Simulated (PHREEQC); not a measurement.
PHREEQC input (ion-association model, phreeqc.dat):

```
SOLUTION 1
  temp 25
  units mmol/kgw
  pH 7 charge
  N(5) 34.063
  Pb 17
  S(6) 49
  Na 98
END
```

Output (species under 1e-12 mol/kgw left out):

```
Initial solution 1.

-----------------------------Solution composition------------------------------

	Elements           Molality       Moles

	N(5)              3.406e-02   3.406e-02
	Na                9.800e-02   9.800e-02
	Pb                1.700e-02   1.700e-02
	S(6)              4.900e-02   4.900e-02

----------------------------Description of solution----------------------------

                                       pH  =   4.593      Charge balance
                                       pe  =   4.000
    Specific Conductance (µS/cm,  25°C)  = 9600
                        Density (g/cm³)  =   1.00819
                               Volume (L)  =   1.00437
                        Activity of water  =   0.997
                 Ionic strength (mol/kgw)  =   1.420e-01
                       Mass of water (kg)  =   1.000e+00
                 Total alkalinity (eq/kg)  =  -6.300e-05
                       Temperature (°C)  =  25.00
                  Electrical balance (eq)  =   4.795e-11
 Percent error, 100*(Cat-|An|)/(Cat+|An|)  =   0.00
                               Iterations  =   6
                                  Total H  = 1.110125e+02
                                  Total O  = 5.580441e+01

----------------------------Distribution of species----------------------------

                                               Log       Log       Log    mole V
   Species          Molality    Activity  Molality  Activity     Gamma  cm³/mol

   H+              3.148e-05   2.554e-05    -4.502    -4.593    -0.091      0.00
   OH-             5.381e-10   3.951e-10    -9.269    -9.403    -0.134     -3.63
   H2O             5.551e+01   9.969e-01     1.744    -0.001     0.000     18.07
N(5)          3.406e-02
   NO3-            3.327e-02   2.409e-02    -1.478    -1.618    -0.140     29.83
   PbNO3+          7.935e-04   6.049e-04    -3.100    -3.218    -0.118     (0)
Na            9.800e-02
   Na+             9.317e-02   7.132e-02    -1.031    -1.147    -0.116     -1.02
   NaSO4-          4.833e-03   3.707e-03    -2.316    -2.431    -0.115     16.88
Pb            1.700e-02
   PbSO4           9.581e-03   9.900e-03    -2.019    -2.004     0.014     (0)
   Pb+2            5.027e-03   1.698e-03    -2.299    -2.770    -0.471    -14.74
   Pb(SO4)2-2      1.596e-03   5.388e-04    -2.797    -3.269    -0.471     (0)
   PbNO3+          7.935e-04   6.049e-04    -3.100    -3.218    -0.118     (0)
   PbOH+           1.695e-06   1.292e-06    -5.771    -5.889    -0.118     (0)
   Pb2OH+3         5.649e-07   4.911e-08    -6.248    -7.309    -1.061     (0)
   Pb(OH)2         1.899e-11   1.963e-11   -10.721   -10.707     0.014     (0)
S(6)          4.900e-02
   SO4-2           3.136e-02   1.037e-02    -1.504    -1.984    -0.481     15.82
   PbSO4           9.581e-03   9.900e-03    -2.019    -2.004     0.014     (0)
   NaSO4-          4.833e-03   3.707e-03    -2.316    -2.431    -0.115     16.88
   Pb(SO4)2-2      1.596e-03   5.388e-04    -2.797    -3.269    -0.471     (0)
   HSO4-           3.378e-05   2.575e-05    -4.471    -4.589    -0.118     40.59

------------------------------Saturation indices-------------------------------

  Phase               SI** log IAP   log K(298 K,   1 atm)

  Anglesite         3.04     -4.75   -7.79  PbSO4
  H2(g)           -17.23    -20.34   -3.10  H2
  H2O(g)           -1.50     -0.00    1.50  H2O
  O2(g)           -48.82    -51.71   -2.89  O2
  Pb(OH)2          -1.74      6.41    8.15  Pb(OH)2

**For a gas, SI = log10(fugacity). Fugacity = pressure * phi / 1 atm.
  For ideal gases, phi = 1.
```

No solid was allowed to form. Examples of supersaturated solids here: Anglesite. Others may be too. Rows of some solids may be left out of the saturation table. The pe isn't typed and stays at its default of 4, so the indices of metals, sulfur and redox gases mean little.
